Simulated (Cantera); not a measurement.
Standard-state values (1 bar) from the NASA 1993 polynomials, evaluated with Cantera. Values are per mole of reaction as written; species without (g) are pure solids or liquids, kept so even where they would boil at 1 bar. NbO: taken at fixed stoichiometry.

Nb + 3 H₂(g) + N₂O(g) = 2 NH₃(g) + NbO, with ΔH° = -593.2 kJ and ΔS° = -217.2 J/K at 300 K.

Problem. How far is the shortcut ΔG° ≈ ΔH°(300 K) − T·ΔS°(300 K) from the full temperature-dependent value at 1448, 1548, 1648, 1748, 1848, 1948 K?

Solution. 
```csv
T (K),shortcut (kJ),full (kJ),difference (kJ),difference in log10 K
1448,-278.8,-248.7,-30.1,1.09
1548,-257.0,-223.6,-33.4,1.13
1648,-235.3,-198.6,-36.7,1.16
1748,-213.6,-173.6,-40.0,1.20
1848,-191.9,-148.6,-43.3,1.22
1948,-170.2,-123.6,-46.5,1.25
```
The shortcut ignores the heat-capacity change of the reaction.
